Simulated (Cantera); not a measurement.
A closed system holds: 1 mol CHF₃, 0.016 mol HCl, 1.3 mol H₂, equilibrated at 38.0 Pa.

Cantera equilibrium calculation (NASA polynomials, part measured and part estimated; ideal gas, pure solids and liquids). Candidate condensed phases: C, C₆H₆, C₇H₈, C₈H₁₈; 118 gas species. Rates play no part. All values below are at 2223 K.

Base state: HF 0.868, H 0.0745, H₂ 0.0513, Cl 0.00238, HCl 0.00226, F 0.00117, C₂H₂ (acetylene) 0.000149, CF 1.45e-5 (mole fractions); condensed: C(graphite).

What changes in the equilibrium state with this change: HCl from 0.016 to 0.36 mol?


```csv
species,before,after
HF,0.868,0.767
H,0.0745,0.0803
H₂,0.0513,0.0597
HCl,0.00226,0.0466
Cl,0.00238,0.0455
F,0.00117,0.000958
CF,1.45e-5,1.19e-5
"C(graphite), mol",0.999,0.998
```
